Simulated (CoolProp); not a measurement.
n-dodecane at 536.44 K and 0.217 MPa is throttled through a valve to 0.0503 MPa with no heat exchange. Each further row changes one setting.

Model: reference Helmholtz-energy equation of state, Lemmon 2004, in CoolProp. It is a short technical equation, of lower accuracy than the large ones.

```tsv
case	temperature change (K)	final density (kg/m³)
as stated	[?]	[?]
outlet pressure 0.0151 MPa	[?]	[?]
outlet pressure 0.0654 MPa	[?]	[?]
```

Fill in the missing entries.


- as stated, temperature change (K): -3.3
- as stated, final density (kg/m³): 1.98
- outlet pressure 0.0151 MPa, temperature change (K): -4.0
- outlet pressure 0.0151 MPa, final density (kg/m³): 0.585
- outlet pressure 0.0654 MPa, temperature change (K): -3.0
- outlet pressure 0.0654 MPa, final density (kg/m³): 2.60
